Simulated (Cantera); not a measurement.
Mixture: C2H4 : O2 : N2 = 1 : 4.69 : 28.6 (molar parts), at 5.00 bar, adiabatic and at constant pressure. Ignition delay is the time to a rise of 400 K.

Cantera simulation using GRI-Mech 3.0 (53 species, 325 reactions); the numbers are that mechanism's predictions, not measurements. GRI-Mech 3.0 was tuned for natural gas; its chemistry of ethylene as a main component is partial and can be far from experiment. Where the delays flatten at high temperature, the 400 K rule measures the pace of heat release, not the induction time.

Question: Predict: delay at 1223 K; delay at 1323 K; delay at 1423 K; delay at 1523 K; delay at 1623 K; apparent activation energy between 1573 and 1673 K.

Answer: 
```json
{
  "delay at 1223 K": "0.498 ms",
  "delay at 1323 K": "59.0 µs",
  "delay at 1423 K": "21.7 µs",
  "delay at 1523 K": "12.1 µs",
  "delay at 1623 K": "7.91 µs",
  "apparent activation energy between 1573 and 1673 K": "82 kJ/mol"
}
```
